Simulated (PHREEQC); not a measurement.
PHREEQC input (ion-association model, phreeqc.dat):

```
SOLUTION 1
  temp 25
  pressure 100
  units mmol/kgw
  pH 7 charge
  C(4) 2.1
  K 2.1
  N(-3) 0.069
END
```

Output (species under 1e-12 mol/kgw left out):

```
Initial solution 1.

-----------------------------Solution composition------------------------------

	Elements           Molality       Moles

	C(4)              2.100e-03   2.100e-03
	K                 2.100e-03   2.100e-03
	N(-3)             6.900e-05   6.900e-05

----------------------------Description of solution----------------------------

                                       pH  =   8.669      Charge balance
                                       pe  =   4.000
    Specific Conductance (µS/cm,  25°C)  = 249
                        Density (g/cm³)  =   1.00162
                               Volume (L)  =   0.99859
                        Activity of water  =   1.000
                 Ionic strength (mol/kgw)  =   2.214e-03
                       Mass of water (kg)  =   1.000e+00
                 Total alkalinity (eq/kg)  =   2.169e-03
                       Total CO2 (mol/kg)  =   2.100e-03
                       Temperature (°C)  =  25.00
                           Pressure (atm)  = 100.00
                  Electrical balance (eq)  =  -1.574e-13
 Percent error, 100*(Cat-|An|)/(Cat+|An|)  =  -0.00
                               Iterations  =   6
                                  Total H  = 1.110147e+02
                                  Total O  = 5.551251e+01

----------------------------Distribution of species----------------------------

                                               Log       Log       Log    mole V
   Species          Molality    Activity  Molality  Activity     Gamma  cm³/mol

   OH-             5.432e-06   5.156e-06    -5.265    -5.288    -0.023     -3.73
   H+              2.249e-09   2.143e-09    -8.648    -8.669    -0.021      0.00
   H2O             5.551e+01   9.999e-01     1.744    -0.000     0.000     17.99
C(4)          2.100e-03
   HCO3-           2.033e-03   1.933e-03    -2.692    -2.714    -0.022     24.79
   CO3-2           5.829e-05   4.758e-05    -4.234    -4.323    -0.088     -4.32
   CO2             8.326e-06   8.330e-06    -5.080    -5.079     0.000     34.39
   (CO2)2          1.273e-12   1.274e-12   -11.895   -11.895     0.000     68.77
K             2.100e-03
   K+              2.100e-03   1.993e-03    -2.678    -2.700    -0.023      9.35
N(-3)         6.900e-05
   NH4+            5.540e-05   5.254e-05    -4.257    -4.280    -0.023     18.15
   NH3             1.360e-05   1.361e-05    -4.866    -4.866     0.000     24.58

------------------------------Saturation indices-------------------------------

  Phase               SI** log IAP   log K(298 K, 100 atm)

  CO2(g)           -3.55     -5.08   -1.53  CO2
  H2(g)           -25.39    -28.54   -3.15  H2
  H2O(g)           -1.47     -0.00    1.47  H2O
  NH3(g)           -6.62     -4.87    1.75  NH3
  O2(g)           -32.45    -35.39   -2.95  O2

**For a gas, SI = log10(fugacity). Fugacity = pressure * phi / 1 atm.
  For ideal gases, phi = 1.
```

Precipitation was switched off in this run. Under pressure, the constants of complexes without a molar volume in the database are unreliable. Rows of some solids may be left out of the saturation table. The pe isn't typed and stays at its default of 4, so the indices of metals, sulfur and redox gases mean little. Solids without a molar volume get a wrong pressure term in the table.
